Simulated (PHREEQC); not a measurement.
PHREEQC input (ion-association model, wateq4f.dat):

```
SOLUTION 1
  temp 25
  units mmol/kgw
  pH 7 charge
  S(6) 16
  Cu(2) 16
  B 0.034
  F 0.136
END
```

Output (species under 1e-12 mol/kgw left out):

```
Initial solution 1.

-----------------------------Solution composition------------------------------

	Elements           Molality       Moles

	B                 3.400e-05   3.400e-05
	Cu(2)             1.600e-02   1.600e-02
	F                 1.360e-04   1.360e-04
	S(6)              1.600e-02   1.600e-02

----------------------------Description of solution----------------------------

                                       pH  =   4.139      Charge balance
                                       pe  =   4.000
                        Activity of water  =   1.000
                 Ionic strength (mol/kgw)  =   4.221e-02
                       Mass of water (kg)  =   1.000e+00
                 Total alkalinity (eq/kg)  =  -1.360e-04
                       Temperature (°C)  =  25.00
                  Electrical balance (eq)  =   1.069e-15
 Percent error, 100*(Cat-|An|)/(Cat+|An|)  =   0.00
                               Iterations  =   8
                                  Total H  = 1.110127e+02
                                  Total O  = 5.557032e+01

----------------------------Distribution of species----------------------------

                                               Log       Log       Log    mole V
   Species          Molality    Activity  Molality  Activity     Gamma  cm³/mol

   H+              8.445e-05   7.268e-05    -4.073    -4.139    -0.065      0.00
   OH-             1.673e-10   1.377e-10    -9.776    -9.861    -0.085     (0)
   H2O             5.551e+01   9.995e-01     1.744    -0.000     0.000     18.07
B             3.400e-05
   H3BO3           3.400e-05   3.433e-05    -4.469    -4.464     0.004     (0)
   BF(OH)3-        1.587e-09   1.291e-09    -8.799    -8.889    -0.090     (0)
   BF2(OH)2-       1.168e-09   9.502e-10    -8.933    -9.022    -0.090     (0)
   H2BO3-          3.341e-10   2.718e-10    -9.476    -9.566    -0.090     (0)
   BF3OH-          8.797e-12   7.156e-12   -11.056   -11.145    -0.090     (0)
Cu(2)         1.600e-02
   Cu+2            1.054e-02   5.301e-03    -1.977    -2.276    -0.298     (0)
   CuSO4           5.451e-03   5.504e-03    -2.264    -2.259     0.004     (0)
   CuF+            1.097e-05   9.112e-06    -4.960    -5.040    -0.080     (0)
   CuOH+           8.815e-07   7.290e-07    -6.055    -6.137    -0.083     (0)
   Cu2(OH)2+2      4.880e-07   2.325e-07    -6.312    -6.633    -0.322     (0)
   Cu(OH)2         2.074e-08   2.095e-08    -7.683    -7.679     0.004     (0)
F             1.360e-04
   F-              1.148e-04   9.446e-05    -3.940    -4.025    -0.085     (0)
   CuF+            1.097e-05   9.112e-06    -4.960    -5.040    -0.080     (0)
   HF              1.020e-05   1.030e-05    -4.992    -4.987     0.004     (0)
   HF2-            4.536e-09   3.732e-09    -8.343    -8.428    -0.085     (0)
   BF(OH)3-        1.587e-09   1.291e-09    -8.799    -8.889    -0.090     (0)
   BF2(OH)2-       1.168e-09   9.502e-10    -8.933    -9.022    -0.090     (0)
   H2F2            2.736e-10   2.763e-10    -9.563    -9.559     0.004     (0)
   BF3OH-          8.797e-12   7.156e-12   -11.056   -11.145    -0.090     (0)
S(6)          1.600e-02
   SO4-2           1.051e-02   5.086e-03    -1.979    -2.294    -0.315     (0)
   CuSO4           5.451e-03   5.504e-03    -2.264    -2.259     0.004     (0)
   HSO4-           4.324e-05   3.594e-05    -4.364    -4.444    -0.080     (0)

------------------------------Saturation indices-------------------------------

  Phase               SI** log IAP   log K(298 K,   1 atm)

  Antlerite        -0.86      7.43    8.29  Cu3(OH)4SO4
  Brochantite      -1.91     13.43   15.34  Cu4(OH)6SO4
  Chalcanthite     -1.93     -4.57   -2.64  CuSO4:5H2O
  Cu(OH)2          -2.64      6.00    8.64  Cu(OH)2
  CuF2             -9.71    -10.33   -0.62  CuF2
  CuF2:2H2O        -5.78    -10.33   -4.55  CuF2:2H2O
  CuOCuSO4        -10.10      1.43   11.53  CuO:CuSO4
  CuSO4            -7.58     -4.57    3.01  CuSO4
  H2(g)           -16.28    -19.43   -3.15  H2
  H2O(g)           -1.51     -0.00    1.51  H2O
  Langite          -3.36     13.43   16.79  Cu4(OH)6SO4:H2O
  O2(g)           -50.63    -53.53   -2.89  O2
  Tenorite         -1.62      6.00    7.62  CuO

**For a gas, SI = log10(fugacity). Fugacity = pressure * phi / 1 atm.
  For ideal gases, phi = 1.
```

Precipitation was switched off in this run. Complexes and solids missing from the database can't appear. Real BF4- forms and hydrolyses slowly; the run takes it at equilibrium. Rows of some solids may be left out of the saturation table. The pe isn't typed and stays at its default of 4, so the indices of metals, sulfur and redox gases mean little.
